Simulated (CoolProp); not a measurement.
A simple Rankine cycle with CF3OCH3 (HFE-143m): condensing at 311.15 K, boiler at 2.19 MPa, turbine inlet 367.6 K, turbine efficiency 0.65, pump efficiency 0.6, no recuperator. Each further row changes one setting.

Values from CoolProp's reference Helmholtz-energy equation of state, Akasaka 2012.

```csv
case,thermal efficiency (%),net work (kJ/kg),heat in (kJ/kg),turbine exit temperature (K),volume ratio over the turbine
as stated,5.9,12.0,204,333.8,2.96
turbine inlet 387.6 K,6.0,13.9,231,356.7,2.83
condensing temperature 303.15 K,7.0,15.1,216,327.8,3.71
boiler pressure 1.53 MPa,4.1,8.84,218,348.9,1.92
turbine efficiency 0.55,4.8,9.80,204,335.7,2.99
```
